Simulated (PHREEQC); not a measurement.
Part of a PHREEQC output (ion-association model, wateq4f.dat) (species under 1e-09 mol/kgw left out):

```
Initial solution 1.

-----------------------------Solution composition------------------------------

	Elements           Molality       Moles

	B                 2.000e-04   2.000e-04
	C(4)              8.400e-03   8.400e-03
	Na                8.400e-03   8.400e-03

----------------------------Description of solution----------------------------

                                       pH  =   8.305      Charge balance
                                       pe  =   4.000
                        Activity of water  =   1.000
                 Ionic strength (mol/kgw)  =   8.440e-03
                       Mass of water (kg)  =   1.000e+00
                 Total alkalinity (eq/kg)  =   8.400e-03
                       Total CO2 (mol/kg)  =   8.400e-03
                       Temperature (°C)  =  13.00
                  Electrical balance (eq)  =   3.919e-13
 Percent error, 100*(Cat-|An|)/(Cat+|An|)  =   0.00
                               Iterations  =   7
                                  Total H  = 1.110212e+02
                                  Total O  = 5.553192e+01

----------------------------Distribution of species----------------------------

                                               Log       Log       Log    mole V
   Species          Molality    Activity  Molality  Activity     Gamma  cm³/mol

   OH-             8.452e-07   7.681e-07    -6.073    -6.115    -0.042     (0)
   H+              5.379e-09   4.949e-09    -8.269    -8.305    -0.036      0.00
   H2O             5.551e+01   9.997e-01     1.744    -0.000     0.000     18.03
B             2.000e-04
   H3BO3           1.814e-04   1.818e-04    -3.741    -3.740     0.001     (0)
   H2BO3-          1.856e-05   1.682e-05    -4.731    -4.774    -0.043     (0)
C(4)          8.400e-03
   HCO3-           8.186e-03   7.474e-03    -2.087    -2.126    -0.040     (0)
   CO2             1.007e-04   1.009e-04    -3.997    -3.996     0.001     (0)
   CO3-2           7.687e-05   5.341e-05    -4.114    -4.272    -0.158     (0)
   NaHCO3          3.197e-05   3.203e-05    -4.495    -4.494     0.001     (0)
   NaCO3-          4.418e-06   4.034e-06    -5.355    -5.394    -0.040     (0)
Na            8.400e-03
   Na+             8.364e-03   7.621e-03    -2.078    -2.118    -0.040     (0)
   NaHCO3          3.197e-05   3.203e-05    -4.495    -4.494     0.001     (0)
   NaCO3-          4.418e-06   4.034e-06    -5.355    -5.394    -0.040     (0)

------------------------------Saturation indices-------------------------------

  Phase               SI** log IAP   log K(286 K,   1 atm)

  CO2(g)           -2.68     -4.00   -1.31  CO2
  H2(g)           -24.61    -27.71   -3.10  H2
  H2O(g)           -1.83     -0.00    1.83  H2O
  Nahcolite        -3.58     -4.24   -0.66  NaHCO3
  Natron           -6.71     -8.51   -1.79  Na2CO3:10H2O
  O2(g)           -38.21    -41.00   -2.79  O2
  Thermonatrite    -8.72     -8.51    0.21  Na2CO3:H2O
  Trona           -12.51    -12.75   -0.24  NaHCO3:Na2CO3:2H2O

**For a gas, SI = log10(fugacity). Fugacity = pressure * phi / 1 atm.
  For ideal gases, phi = 1.
```

Question: What share of the B does its main species hold, and what mean charge does dissolved B carry?

Answer: H3BO3 holds 91 % of the B; over all its species the charge per B is -0.09.

Precipitation was switched off in this run. Species that the database lacks are ignored. Away from 25 °C the constants follow the database's enthalpies or fits; those with neither stay at their 25 °C values. Rows of some solids may be left out of the saturation table. The pe isn't typed and stays at its default of 4, so the indices of metals, sulfur and redox gases mean little. Solids whose constants lack an enthalpy keep their 25 °C log K in the table.
